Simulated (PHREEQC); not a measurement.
Solution (60 °C): 0.0054 mol H2SO4, 7.4e-05 mol H4SiO4 and 4.8e-05 mol H3BO3 per kg of water. Closed to the air; pH follows from the charge balance.

Equilibrium calculation in PHREEQC: ion-association model, phreeqc.dat.

Each row changes one thing in this solution. Precipitation was switched off in this run.

```csv
case,pH,ionic strength (mol/kgw)
as made,2.15,0.0103
H2SO4 left out,6.38,4.18e-7
temperature from 60 to 45 °C,2.12,0.0112
0.00042 mol/kgw BaBr2 added,2.14,0.0112
H4SiO4 left out,2.15,0.0103
diluted 2-fold with water,2.40,0.00587
0.00046 mol/kgw (NH4)2CO3 added,2.19,0.0106
```

Some of these states are supersaturated (in Barite, for instance). Away from 25 °C the constants follow the database's enthalpies or fits; those with neither stay at their 25 °C values.
